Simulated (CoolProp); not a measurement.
Saturation properties of CF3OCH3 (HFE-143m).

Values from CoolProp's reference Helmholtz-energy equation of state, Akasaka 2012.

```csv
T (°C),p (kPa),enthalpy of vaporisation (kJ/kg),liquid cp (kJ/(kg K)),vapour Z
7.75,335.1,___,1.417,0.8907
12.15,___,188.6,1.430,0.8799
16.55,___,185.1,___,0.8684
20.85,507.7,181.5,1.459,0.8565
25.25,578.5,177.7,1.475,0.8437
29.65,656.5,___,1.493,0.8301
34.05,742.1,169.6,1.513,0.8158
38.45,835.8,165.4,1.534,0.8007
42.85,938.1,160.9,___,0.7848
47.25,1049,156.3,1.585,0.7680
51.55,1167,151.6,1.615,___
55.95,1298,146.4,1.650,0.7319
60.35,1440,141.0,1.690,0.7120
64.75,1592,135.3,1.738,0.6908
69.15,1757,129.1,___,0.6683
```

Task: Complete the blanks.

Result: 
- 7.75, enthalpy of vaporisation (kJ/kg): 192.1
- 12.15, p (kPa): 387.1
- 16.55, p (kPa): 445.0
- 16.55, liquid cp (kJ/(kg K)): 1.444
- 29.65, enthalpy of vaporisation (kJ/kg): 173.7
- 42.85, liquid cp (kJ/(kg K)): 1.558
- 51.55, vapour Z: 0.7507
- 69.15, liquid cp (kJ/(kg K)): 1.795

It boils at -23.6 °C under 1 atm.
